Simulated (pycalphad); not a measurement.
An equivalent pycalphad script:

```python
from pycalphad import Database, equilibrium, calculate, variables as v
import numpy as np
db = Database('COST507.tdb')
comps = ['AL', 'SI', 'C', 'VA']
phases = ['AL4C3', 'AL4SIC4', 'AL8SIC7', 'CSI', 'DIAMOND_A4', 'FCC_A1', 'GRAPHITE', 'LIQUID']
eq = equilibrium(db, comps, phases, {v.X('SI'): 0.034, v.X('C'): 0.0374, v.T: np.arange(1850, 499, -25), v.P: 101325, v.N: 1}, output=['HM', 'SM'])
```

All values are pycalphad results on the COST 507 light-alloy database (1999) (1 atm), not direct measurements. These are 1990s assessments: newer ones move some temperatures and phases. Phase fractions are per mole of atoms.

Results at three of the temperatures:

```
T = 1625.00 K, P = 101325 Pa, N = 1 mol of atoms
G = -94258 J/mol, H = 47273 J/mol, S = 87.10 J/(mol K)  (SER reference)
chemical potentials (J/mol): Al -94424, Si -118978, C -67656
phase             fraction      x(Al)      x(Si)       x(C)
LIQUID              0.9139     0.9624     0.0370   0.000539
AL4C3               0.0861     0.5697     0.0017     0.4286
```

```
T = 1400.00 K, P = 101325 Pa, N = 1 mol of atoms
G = -75182 J/mol, H = 40150 J/mol, S = 82.38 J/(mol K)  (SER reference)
chemical potentials (J/mol): Al -74832, Si -92873, C -67789
phase             fraction      x(Al)      x(Si)       x(C)
LIQUID              0.9128     0.9629     0.0371   2.76e-05
AL4C3               0.0872     0.5699     0.0015     0.4286
```

```
T = 650.00 K, P = 101325 Pa, N = 1 mol of atoms
G = -24060 J/mol, H = 6324 J/mol, S = 46.74 J/(mol K)  (SER reference)
chemical potentials (J/mol): Al -22386, Si -15618, C -73291
phase             fraction      x(Al)      x(Si)       x(C)
FCC_A1              0.8875     0.9981     0.0019   1.64e-14
AL8SIC7             0.0855     0.5000     0.0625     0.4375
DIAMOND_A4          0.0270   6.54e-09     1.0000   5.02e-14
```

Changes of the phase set, refined by bisection:

| T (K) | phases above | phases below |
|---|---|---|
| 1196.4 | AL4C3 + LIQUID | AL4C3 + AL8SIC7 + LIQUID |
| 1153.4 | AL4C3 + AL8SIC7 + LIQUID | AL8SIC7 + LIQUID |
| 913.2 | AL8SIC7 + LIQUID | AL8SIC7 + FCC_A1 + LIQUID |
| 877.7 | AL8SIC7 + FCC_A1 + LIQUID | AL4SIC4 + FCC_A1 + LIQUID |
| 850.1 | AL4SIC4 + FCC_A1 + LIQUID | AL4SIC4 + DIAMOND_A4 + FCC_A1 |
| 698 ± 1 | AL4SIC4 + DIAMOND_A4 + FCC_A1 | AL8SIC7 + DIAMOND_A4 + FCC_A1 |

Database names, with the compositions (at.%) that they take in these runs: AL4C3: Al 57 C 43; AL8SIC7: Al 50 C 44 Si 6; AL4SIC4: Al 44 C 44 Si 11. FCC_A1 is fcc; DIAMOND_A4 is diamond (Si).
